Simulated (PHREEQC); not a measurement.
Part of a PHREEQC output (ion-association model, wateq4f.dat) (species under 1e-09 mol/kgw left out):

```
Initial solution 1.

-----------------------------Solution composition------------------------------

	Elements           Molality       Moles

	Cu(2)             1.700e-03   1.700e-03
	F                 1.200e-02   1.200e-02
	K                 1.020e-02   1.020e-02
	N(5)              3.400e-03   3.400e-03
	P                 3.400e-03   3.400e-03

----------------------------Description of solution----------------------------

                                       pH  =   3.346      Charge balance
                                       pe  =   4.000
                        Activity of water  =   0.999
                 Ionic strength (mol/kgw)  =   1.554e-02
                       Mass of water (kg)  =   1.000e+00
                 Total alkalinity (eq/kg)  =  -5.200e-03
                       Temperature (°C)  =  25.00
                  Electrical balance (eq)  =   7.452e-13
 Percent error, 100*(Cat-|An|)/(Cat+|An|)  =   0.00
                               Iterations  =   9
                                  Total H  = 1.110244e+02
                                  Total O  = 5.553002e+01

----------------------------Distribution of species----------------------------

                                               Log       Log       Log    mole V
   Species          Molality    Activity  Molality  Activity     Gamma  cm³/mol

   H+              5.020e-04   4.510e-04    -3.299    -3.346    -0.046      0.00
   H2O             5.551e+01   9.995e-01     1.744    -0.000     0.000     18.07
Cu(2)         1.700e-03
   Cu+2            1.571e-03   9.818e-04    -2.804    -3.008    -0.204     (0)
   CuF+            1.289e-04   1.138e-04    -3.890    -3.944    -0.054     (0)
   CuOH+           2.467e-08   2.175e-08    -7.608    -7.662    -0.055     (0)
F             1.200e-02
   F-              7.241e-03   6.371e-03    -2.140    -2.196    -0.056     (0)
   HF              4.294e-03   4.309e-03    -2.367    -2.366     0.002     (0)
   CuF+            1.289e-04   1.138e-04    -3.890    -3.944    -0.054     (0)
   HF2-            1.197e-04   1.053e-04    -3.922    -3.977    -0.056     (0)
   H2F2            4.822e-05   4.840e-05    -4.317    -4.315     0.002     (0)
K             1.020e-02
   K+              1.020e-02   8.979e-03    -1.991    -2.047    -0.055     (0)
   KHPO4-          7.738e-09   6.864e-09    -8.111    -8.163    -0.052     (0)
N(5)          3.400e-03
   NO3-            3.400e-03   2.984e-03    -2.469    -2.525    -0.057     (0)
P             3.400e-03
   H2PO4-          3.211e-03   2.848e-03    -2.493    -2.545    -0.052     (0)
   H3PO4           1.885e-04   1.891e-04    -3.725    -3.723     0.002     (0)
   HPO4-2          6.375e-07   3.920e-07    -6.196    -6.407    -0.211     (0)
   KHPO4-          7.738e-09   6.864e-09    -8.111    -8.163    -0.052     (0)

------------------------------Saturation indices-------------------------------

  Phase               SI** log IAP   log K(298 K,   1 atm)

  Cu(OH)2          -4.96      3.68    8.64  Cu(OH)2
  Cu2(OH)3NO3      -7.74      1.50    9.24  Cu2(OH)3NO3
  Cu3(PO4)2        -2.99    -39.84  -36.85  Cu3(PO4)2
  Cu3(PO4)2:3H2O   -4.72    -39.84  -35.12  Cu3(PO4)2:3H2O
  CuF2             -6.78     -7.40   -0.62  CuF2
  CuF2:2H2O        -2.85     -7.40   -4.55  CuF2:2H2O
  H2(g)           -14.69    -17.84   -3.15  H2
  H2O(g)           -1.51     -0.00    1.51  H2O
  O2(g)           -53.80    -56.70   -2.89  O2
  Tenorite         -3.94      3.68    7.62  CuO

**For a gas, SI = log10(fugacity). Fugacity = pressure * phi / 1 atm.
  For ideal gases, phi = 1.
```

Task: What share of the P does its main species hold, and what mean charge does dissolved P carry?

Result: H2PO4- holds 94 % of the P; over all its species the charge per P is -0.94.

This is a speciation only: nothing precipitates in the calculation. H3PO4, which wateq4f.dat lacks, is added to it with the constant of phreeqc.dat. The database has no phosphate complexes of Cu. Rows of some solids may be left out of the saturation table. The pe isn't typed and stays at its default of 4, so the indices of metals, sulfur and redox gases mean little.
